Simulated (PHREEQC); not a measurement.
Part of a PHREEQC output (ion-association model, wateq4f.dat) (species under 1e-09 mol/kgw left out):

```
Initial solution 1.

-----------------------------Solution composition------------------------------

	Elements           Molality       Moles

	Cl                3.600e-04   3.600e-04
	Na                2.319e-01   2.319e-01
	Si                9.700e-04   9.700e-04
	Tma               3.600e-04   3.600e-04

----------------------------Description of solution----------------------------

                                       pH  =  13.046      Charge balance
                                       pe  =   4.000
                        Activity of water  =   0.992
                 Ionic strength (mol/kgw)  =   2.330e-01
                       Mass of water (kg)  =   1.000e+00
                 Total alkalinity (eq/kg)  =   2.319e-01
                       Temperature (°C)  =  30.00
                  Electrical balance (eq)  =   8.408e-17
 Percent error, 100*(Cat-|An|)/(Cat+|An|)  =   0.00
                               Iterations  =  12
                                  Total H  = 1.112449e+02
                                  Total O  = 5.574037e+01

----------------------------Distribution of species----------------------------

                                               Log       Log       Log    mole V
   Species          Molality    Activity  Molality  Activity     Gamma  cm³/mol

   OH-             2.303e-01   1.595e-01    -0.638    -0.797    -0.160     (0)
   H2O             5.551e+01   9.921e-01     1.744    -0.003     0.000     18.09
Cl            3.600e-04
   Cl-             3.600e-04   2.513e-04    -3.444    -3.600    -0.156     (0)
Na            2.319e-01
   Na+             2.319e-01   1.702e-01    -0.635    -0.769    -0.134     (0)
Si            9.700e-04
   H2SiO4-2        6.929e-04   2.024e-04    -3.159    -3.694    -0.535     (0)
   H3SiO4-         2.770e-04   1.953e-04    -3.558    -3.709    -0.152     (0)
   H4SiO4          9.548e-08   1.007e-07    -7.020    -6.997     0.023     (0)
Tma           3.600e-04
   Tma+            3.600e-04   2.538e-04    -3.444    -3.596    -0.152     (0)

------------------------------Saturation indices-------------------------------

  Phase               SI** log IAP   log K(303 K,   1 atm)

  Chalcedony       -3.50     -6.99   -3.49  SiO2
  Cristobalite     -3.47     -6.99   -3.52  SiO2
  H2(g)           -34.09    -37.26   -3.17  H2
  H2O(g)           -1.39     -0.00    1.38  H2O
  Halite           -5.96     -4.37    1.59  NaCl
  O2(g)           -13.35    -16.27   -2.93  O2
  Quartz           -3.08     -6.99   -3.91  SiO2
  Silicagel        -4.03     -6.99   -2.96  SiO2
  SiO2(a)          -4.32     -6.99   -2.67  SiO2

**For a gas, SI = log10(fugacity). Fugacity = pressure * phi / 1 atm.
  For ideal gases, phi = 1.
```

Question: What share of the Si does its main species hold, and what mean charge does dissolved Si carry?

Answer: H2SiO4-2 holds 71 % of the Si; over all its species the charge per Si is -1.71.

Precipitation was switched off in this run. (CH3)4N+ isn't in the database: it is added as a free cation with an ion size of 4 Å. Rows of some solids may be left out of the saturation table. The pe isn't typed and stays at its default of 4, so the indices of metals, sulfur and redox gases mean little.
